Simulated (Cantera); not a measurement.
Charge: 1 mol Al(CH₃)₃, 1.9 mol O₂, 1000 mol N₂.

These are equilibrium values from Cantera (NASA tables, ideal gas, pure condensed phases), not measurements of a reactor. Candidate condensed phases: Al, AlN, Al₂O₃, C, C₆H₆, C₇H₈, C₈H₁₈, H₂O; 148 gas species. The feed counts by its element totals alone. Mutual solubility and eutectic melting of coexisting phases are not modelled. The numbers say what is thermodynamically allowed, not how fast it happens.

Stable condensed phases, one row left out:

```
T in K \ P in Pa
             10     32    100    320   1000   3200  10000  32000 100000
   1748       A      A      A      A      B      B      B      B      B
   1673       A      A      A      B      B      B      B      B      B
   1523       B      B      B      B      B      B      B      B      B
   1448       B      B      B      B      B      B      B      B      B
   1373       B      B      B      B      B      B      B      B      C
   1298       B      B      B      B      B      B      B      D      D
   1223       B      B      B      B      B      D      D      D      D
   1148       B      B      B      C      D      D      D      D      D
   1073       B      D      D      D      D      D      D      D      D
    998       D      D      D      D      D      D      D      D      D
    923       D      D      D      D      D      D      D      D      D
    848       D      D      D      D      D      D      D      D      D
```

A: Al₂O₃; B: AlN + Al₂O₃; C: AlN + Al₂O₃ + C; D: Al₂O₃ + C.

Problem. Give the row for 1598 K.

Solution. 10: Al₂O₃; 32: AlN + Al₂O₃; 100: AlN + Al₂O₃; 320: AlN + Al₂O₃; 1000: AlN + Al₂O₃; 3200: AlN + Al₂O₃; 10000: AlN + Al₂O₃; 32000: AlN + Al₂O₃; 100000: AlN + Al₂O₃.
